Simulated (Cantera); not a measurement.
A freely propagating, adiabatic, planar premixed flame of 6.23 % C2H4, 19.7 % O2, 74.1 % N2, unburnt at 550 K and 100000 Pa; mixture-averaged transport, grid criteria slope 0.08 and curve 0.16, no radiation.

Computed with Cantera and GRI-Mech 3.0 (53 species, 325 reactions). GRI-Mech 3.0 was tuned for natural gas; its chemistry of ethylene as a main component is partial and can be far from experiment. Burning velocities carry a grid error of a few per cent, more on coarse grids.

x: mole fraction of selected species; z is measured from the peak of heat release.

```json
[
 {"z (mm)": "-0.726", "T (K)": "550", "u (m/s)": "2.18", "x C2H4": "0.0623", "x O2": "0.197", "x HCO": "<1e-8", "x N2O": "<1e-8", "x CH2O": "1.32e-8", "x CH3": "<1e-8"},
 {"z (mm)": "-0.484", "T (K)": "550", "u (m/s)": "2.18", "x C2H4": "0.0622", "x O2": "0.197", "x HCO": "<1e-8", "x N2O": "<1e-8", "x CH2O": "5.13e-7", "x CH3": "?"},
 {"z (mm)": "-0.363", "T (K)": "551", "u (m/s)": "2.19", "x C2H4": "0.0621", "x O2": "0.196", "x HCO": "<1e-8", "x N2O": "<1e-8", "x CH2O": "4.41e-6", "x CH3": "?"},
 {"z (mm)": "-0.242", "T (K)": "562", "u (m/s)": "2.24", "x C2H4": "0.0618", "x O2": "0.195", "x HCO": "<1e-8", "x N2O": "<1e-8", "x CH2O": "4.48e-5", "x CH3": "?"},
 {"z (mm)": "-0.121", "T (K)": "774", "u (m/s)": "3.12", "x C2H4": "0.0544", "x O2": "0.178", "x HCO": "3.44e-6", "x N2O": "<1e-8", "x CH2O": "0.000984", "x CH3": "?"},
 {"z (mm)": "-0.0605", "T (K)": "1189", "u (m/s)": "4.89", "x C2H4": "0.0345", "x O2": "0.141", "x HCO": "6.69e-5", "x N2O": "<1e-8", "x CH2O": "0.00177", "x CH3": "?"},
 {"z (mm)": "0", "T (K)": "1618", "u (m/s)": "6.77", "x C2H4": "0.0105", "x O2": "0.0956", "x HCO": "0.000151", "x N2O": "3.10e-8", "x CH2O": "0.000851", "x CH3": "?"},
 {"z (mm)": "0.0605", "T (K)": "1852", "u (m/s)": "7.81", "x C2H4": "0.00111", "x O2": "0.0647", "x HCO": "7.22e-5", "x N2O": "7.01e-8", "x CH2O": "0.000218", "x CH3": "?"},
 {"z (mm)": "0.121", "T (K)": "1923", "u (m/s)": "8.11", "x C2H4": "4.50e-5", "x O2": "0.0500", "x HCO": "1.03e-5", "x N2O": "1.09e-7", "x CH2O": "2.64e-5", "x CH3": "?"},
 {"z (mm)": "0.242", "T (K)": "1973", "u (m/s)": "8.27", "x C2H4": "4.42e-8", "x O2": "0.0400", "x HCO": "1.90e-7", "x N2O": "1.39e-7", "x CH2O": "1.44e-7", "x CH3": "?"},
 {"z (mm)": "0.484", "T (K)": "2037", "u (m/s)": "8.48", "x C2H4": "<1e-8", "x O2": "0.0345", "x HCO": "9.94e-8", "x N2O": "1.38e-7", "x CH2O": "<1e-8", "x CH3": "<1e-8"},
 {"z (mm)": "0.968", "T (K)": "2117", "u (m/s)": "8.76", "x C2H4": "<1e-8", "x O2": "0.0314", "x HCO": "6.69e-8", "x N2O": "1.44e-7", "x CH2O": "<1e-8", "x CH3": "<1e-8"},
 {"z (mm)": "1.94", "T (K)": "2211", "u (m/s)": "9.09", "x C2H4": "<1e-8", "x O2": "0.0286", "x HCO": "3.89e-8", "x N2O": "1.62e-7", "x CH2O": "<1e-8", "x CH3": "<1e-8"}
]
```

### Question
Fill in the missing entries.

### Answer

- -0.484, x CH3: 3.04e-8
- -0.363, x CH3: 1.71e-7
- -0.242, x CH3: 1.16e-6
- -0.121, x CH3: 0.000128
- -0.0605, x CH3: 0.000728
- 0, x CH3: 0.000980
- 0.0605, x CH3: 0.000317
- 0.121, x CH3: 3.21e-5
- 0.242, x CH3: 1.83e-7
